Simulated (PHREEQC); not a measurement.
Part of a PHREEQC output (ion-association model, phreeqc.dat) (species under 1e-09 mol/kgw left out):

```
Initial solution 1.

-----------------------------Solution composition------------------------------

	Elements           Molality       Moles

	Cl                3.600e-03   3.600e-03
	Li                1.140e-03   1.140e-03
	Na                6.400e-04   6.400e-04
	S(6)              8.900e-04   8.900e-04

----------------------------Description of solution----------------------------

                                       pH  =   2.497      Charge balance
                                       pe  =   4.000
    Specific Conductance (µS/cm,  25°C)  = 1574
                        Density (g/cm³)  =   0.99720
                               Volume (L)  =   1.00305
                        Activity of water  =   1.000
                 Ionic strength (mol/kgw)  =   5.915e-03
                       Mass of water (kg)  =   1.000e+00
                 Total alkalinity (eq/kg)  =  -3.600e-03
                       Temperature (°C)  =  25.00
                  Electrical balance (eq)  =   2.106e-15
 Percent error, 100*(Cat-|An|)/(Cat+|An|)  =   0.00
                               Iterations  =   8
                                  Total H  = 1.110160e+02
                                  Total O  = 5.550978e+01

----------------------------Distribution of species----------------------------

                                               Log       Log       Log    mole V
   Species          Molality    Activity  Molality  Activity     Gamma  cm³/mol

   H+              3.426e-03   3.183e-03    -2.465    -2.497    -0.032      0.00
   H2O             5.551e+01   9.998e-01     1.744    -0.000     0.000     18.07
Cl            3.600e-03
   Cl-             3.600e-03   3.315e-03    -2.444    -2.480    -0.036     18.12
Li            1.140e-03
   Li+             1.137e-03   1.052e-03    -2.944    -2.978    -0.034     -1.37
   LiSO4-          2.569e-06   2.371e-06    -5.590    -5.625    -0.035     (0)
Na            6.400e-04
   Na+             6.383e-04   5.888e-04    -3.195    -3.230    -0.035     -1.41
   NaSO4-          1.650e-06   1.524e-06    -5.782    -5.817    -0.035     14.12
S(6)          8.900e-04
   SO4-2           7.123e-04   5.166e-04    -3.147    -3.287    -0.140     14.68
   HSO4-           1.735e-04   1.599e-04    -3.761    -3.796    -0.036     40.32
   LiSO4-          2.569e-06   2.371e-06    -5.590    -5.625    -0.035     (0)
   NaSO4-          1.650e-06   1.524e-06    -5.782    -5.817    -0.035     14.12

------------------------------Saturation indices-------------------------------

  Phase               SI** log IAP   log K(298 K,   1 atm)

  H2(g)           -13.04    -16.14   -3.10  H2
  H2O(g)           -1.50     -0.00    1.50  H2O
  Halite           -7.28     -5.71    1.57  NaCl
  O2(g)           -57.20    -60.09   -2.89  O2

**For a gas, SI = log10(fugacity). Fugacity = pressure * phi / 1 atm.
  For ideal gases, phi = 1.
```

Question: What share of the S does its main species hold, and what mean charge does dissolved S carry?

Answer: SO4-2 holds 80 % of the S; over all its species the charge per S is -1.80.

This is a speciation only: nothing precipitates in the calculation. Rows of some solids may be left out of the saturation table. The pe isn't typed and stays at its default of 4, so the indices of metals, sulfur and redox gases mean little.
